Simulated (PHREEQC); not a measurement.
Part of a PHREEQC output (ion-association model, wateq4f.dat) (species under 1e-09 mol/kgw left out):

```
Initial solution 1.

-----------------------------Solution composition------------------------------

	Elements           Molality       Moles

	Cl                6.700e-05   6.700e-05
	F                 3.843e-02   3.843e-02
	N(-3)             1.700e-04   1.700e-04
	Si                2.100e-04   2.100e-04

----------------------------Description of solution----------------------------

                                       pH  =   2.531      Charge balance
                                       pe  =   4.000
                        Activity of water  =   0.999
                 Ionic strength (mol/kgw)  =   3.525e-03
                       Mass of water (kg)  =   1.000e+00
                 Total alkalinity (eq/kg)  =  -3.833e-02
                       Temperature (°C)  =  85.00
                  Electrical balance (eq)  =  -3.114e-12
 Percent error, 100*(Cat-|An|)/(Cat+|An|)  =  -0.00
                               Iterations  =  11
                                  Total H  = 1.110506e+02
                                  Total O  = 5.550622e+01

----------------------------Distribution of species----------------------------

                                               Log       Log       Log    mole V
   Species          Molality    Activity  Molality  Activity     Gamma  cm³/mol

   H+              3.146e-03   2.942e-03    -2.502    -2.531    -0.029      0.00
   H2O             5.551e+01   9.993e-01     1.744    -0.000     0.000     18.60
Cl            6.700e-05
   Cl-             6.700e-05   6.224e-05    -4.174    -4.206    -0.032     (0)
F             3.843e-02
   HF              3.346e-02   3.348e-02    -1.476    -1.475     0.000     (0)
   F-              2.480e-03   2.304e-03    -2.605    -2.638    -0.032     (0)
   HF2-            3.503e-04   3.254e-04    -3.456    -3.488    -0.032     (0)
   H2F2            2.691e-04   2.694e-04    -3.570    -3.570     0.000     (0)
   SiF6-2          2.091e-04   1.569e-04    -3.680    -3.804    -0.125     (0)
N(-3)         1.700e-04
   NH4+            1.700e-04   1.580e-04    -3.770    -3.801    -0.032     (0)
   NH3             1.013e-09   1.013e-09    -8.994    -8.994     0.000     (0)
Si            2.100e-04
   SiF6-2          2.091e-04   1.569e-04    -3.680    -3.804    -0.125     (0)
   H4SiO4          9.143e-07   9.150e-07    -6.039    -6.039     0.000     (0)

------------------------------Saturation indices-------------------------------

  Phase               SI** log IAP   log K(358 K,   1 atm)

  Chalcedony       -3.07     -6.04   -2.97  SiO2
  Cristobalite     -3.13     -6.04   -2.91  SiO2
  H2(g)           -13.06    -16.43   -3.37  H2
  H2O(g)           -0.22     -0.00    0.22  H2O
  NH3(g)           -9.76     -8.99    0.77  NH3
  O2(g)           -40.29    -43.40   -3.11  O2
  Quartz           -2.79     -6.04   -3.24  SiO2
  Silicagel        -3.57     -6.04   -2.47  SiO2
  SiO2(a)          -3.74     -6.04   -2.30  SiO2

**For a gas, SI = log10(fugacity). Fugacity = pressure * phi / 1 atm.
  For ideal gases, phi = 1.
```

Problem. What share of the F does its main species hold, and what mean charge does dissolved F carry?

Solution. HF holds 87 % of the F; over all its species the charge per F is -0.08.

This is a speciation only: nothing precipitates in the calculation. At this temperature some constants are extrapolated from 25 °C, and those without enthalpy data are left unchanged. SiF6-2 is the database's only silicon fluoride. Rows of some solids may be left out of the saturation table. The pe isn't typed and stays at its default of 4, so the indices of metals, sulfur and redox gases mean little. Solids whose constants lack an enthalpy keep their 25 °C log K in the table.
